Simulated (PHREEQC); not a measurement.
PHREEQC input (ion-association model, phreeqc.dat):

```
SOLUTION 1
  temp 35
  units mol/kgw
  pH 7 charge
  Cl 0.0056
  Pb 0.0028
  N(5) 8.9e-05
END
```

Output (species under 1e-10 mol/kgw left out):

```
Initial solution 1.

-----------------------------Solution composition------------------------------

	Elements           Molality       Moles

	Cl                5.600e-03   5.600e-03
	N(5)              8.900e-05   8.900e-05
	Pb                2.800e-03   2.800e-03

----------------------------Description of solution----------------------------

                                       pH  =   4.084      Charge balance
                                       pe  =   4.000
    Specific Conductance (µS/cm,  35°C)  = 867
                        Density (g/cm³)  =   0.99474
                               Volume (L)  =   1.00607
                        Activity of water  =   1.000
                 Ionic strength (mol/kgw)  =   7.625e-03
                       Mass of water (kg)  =   1.000e+00
                 Total alkalinity (eq/kg)  =  -8.900e-05
                       Temperature (°C)  =  35.00
                  Electrical balance (eq)  =   6.094e-14
 Percent error, 100*(Cat-|An|)/(Cat+|An|)  =   0.00
                               Iterations  =   6
                                  Total H  = 1.110125e+02
                                  Total O  = 5.550648e+01

----------------------------Distribution of species----------------------------

                                               Log       Log       Log    mole V
   Species          Molality    Activity  Molality  Activity     Gamma  cm³/mol

   H+              8.946e-05   8.234e-05    -4.048    -4.084    -0.036      0.00
   OH-             2.792e-10   2.539e-10    -9.554    -9.595    -0.041     -3.78
   H2O             5.551e+01   9.999e-01     1.744    -0.000     0.000     18.12
Cl            5.600e-03
   Cl-             5.169e-03   4.704e-03    -2.287    -2.328    -0.041     18.31
   PbCl+           4.263e-04   3.883e-04    -3.370    -3.411    -0.041      8.31
   PbCl2           2.412e-06   2.416e-06    -5.618    -5.617     0.001     35.68
   PbCl3-          1.052e-08   9.584e-09    -7.978    -8.018    -0.041     67.04
N(5)          8.900e-05
   NO3-            8.691e-05   7.895e-05    -4.061    -4.103    -0.042     30.36
   PbNO3+          2.091e-06   1.905e-06    -5.680    -5.720    -0.041     (0)
Pb            2.800e-03
   Pb+2            2.369e-03   1.631e-03    -2.625    -2.788    -0.162    -15.48
   PbCl+           4.263e-04   3.883e-04    -3.370    -3.411    -0.041      8.31
   PbCl2           2.412e-06   2.416e-06    -5.618    -5.617     0.001     35.68
   PbNO3+          2.091e-06   1.905e-06    -5.680    -5.720    -0.041     (0)
   PbOH+           4.240e-07   3.862e-07    -6.373    -6.413    -0.041     (0)
   Pb2OH+3         3.265e-08   1.410e-08    -7.486    -7.851    -0.365     (0)
   PbCl3-          1.052e-08   9.584e-09    -7.978    -8.018    -0.041     67.04

------------------------------Saturation indices-------------------------------

  Phase               SI** log IAP   log K(308 K,   1 atm)

  H2(g)           -16.24    -19.36   -3.12  H2
  H2O(g)           -1.26     -0.00    1.26  H2O
  O2(g)           -47.58    -50.54   -2.96  O2
  Pb(OH)2          -2.44      5.38    7.82  Pb(OH)2

**For a gas, SI = log10(fugacity). Fugacity = pressure * phi / 1 atm.
  For ideal gases, phi = 1.
```

Precipitation was switched off in this run. Rows of some solids may be left out of the saturation table. The pe isn't typed and stays at its default of 4, so the indices of metals, sulfur and redox gases mean little. The printed conductance leaves out ions that have no diffusion coefficient in the database. Solids whose constants lack an enthalpy keep their 25 °C log K in the table.
